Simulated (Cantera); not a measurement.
Cantera run, input and output.

```python
import numpy as np
import cantera as ct

gas = ct.Solution("gri30.yaml")
gas.TPX = 675, 230000, {'C2H6': 1, 'O2': 1.8, 'N2': 7}
flame = ct.FreeFlame(gas, width=0.022)
flame.set_refine_criteria(ratio=3, slope=0.08, curve=0.16)
flame.transport_model = "mixture-averaged"
flame.solve(loglevel=0, auto=True)
z, T = flame.grid, flame.T
thick = (T[-1] - T[0]) / np.gradient(T, z).max()
show = ['C2H6', 'O2', 'CH3', 'CH2O', 'CH4', 'NO']
print(f"laminar burning velocity  {flame.velocity[0] * 100:.3f} cm/s")
print(f"burnt temperature         {T[-1]:.1f} K")
print(f"thermal thickness         {thick * 1e3:.4f} mm")
print(f"grid points               {len(z)}")
z0 = z[flame.heat_release_rate.argmax()]
print(f"{'z/mm':>9s}{'T/K':>9s}{'u/(m/s)':>9s}" + "".join(f"{s:>11s}" for s in show))
rows = []
for k in (-3, -2, -1.5, -1, -0.5, -0.25, 0, 0.25, 0.5, 1, 2, 4, 8):
    zz = z0 + k * thick
    rows.append([k * thick, np.interp(zz, z, T), np.interp(zz, z, flame.velocity),
                 *(np.interp(zz, z, flame.X[gas.species_index(s)]) for s in show)])
    print(f"{rows[-1][0] * 1e3:9.3f}{rows[-1][1]:9.1f}{rows[-1][2]:9.3f}" + "".join(f"{x:11.3e}" for x in rows[-1][3:]))
```

It prints:

```
laminar burning velocity  41.393 cm/s
burnt temperature         1931.4 K
thermal thickness         0.3624 mm
grid points               133
     z/mm      T/K  u/(m/s)       C2H6         O2        CH3       CH2O        CH4         NO
   -1.087    675.7    0.417  1.013e-01  1.821e-01  2.082e-13  5.819e-07  1.200e-05  1.268e-11
   -0.725    680.6    0.424  1.002e-01  1.799e-01  4.624e-12  6.504e-06  8.766e-05  1.125e-10
   -0.544    696.8    0.439  9.871e-02  1.763e-01  4.784e-11  3.269e-05  3.188e-04  5.057e-10
   -0.362    772.9    0.497  9.333e-02  1.650e-01  2.829e-09  2.095e-04  1.364e-03  3.595e-09
   -0.181   1067.6    0.717  6.635e-02  1.240e-01  6.938e-06  1.302e-03  5.650e-03  5.312e-08
   -0.091   1353.6    0.940  3.121e-02  8.190e-02  4.582e-04  2.262e-03  1.027e-02  2.074e-07
    0.000   1637.9    1.173  4.438e-03  3.963e-02  1.670e-03  9.324e-04  1.323e-02  4.397e-07
    0.091   1802.7    1.306  3.170e-04  1.705e-02  1.646e-03  1.909e-04  1.087e-02  7.649e-07
    0.181   1879.7    1.366  7.957e-05  7.921e-03  1.315e-03  7.203e-05  8.738e-03  1.045e-06
    0.362   1933.9    1.407  2.247e-05  2.337e-03  7.922e-04  2.493e-05  7.071e-03  1.305e-06
    0.725   1954.4    1.423  6.276e-06  4.314e-04  4.129e-04  9.015e-06  6.090e-03  1.421e-06
    1.450   1956.1    1.427  2.807e-06  3.964e-05  2.685e-04  4.937e-06  5.212e-03  1.474e-06
    2.899   1951.9    1.428  1.766e-06  1.612e-06  2.076e-04  3.601e-06  4.342e-03  1.589e-06
```

Computed with Cantera and GRI-Mech 3.0 (53 species, 325 reactions). Burning velocities carry a grid error of a few per cent, more on coarse grids.
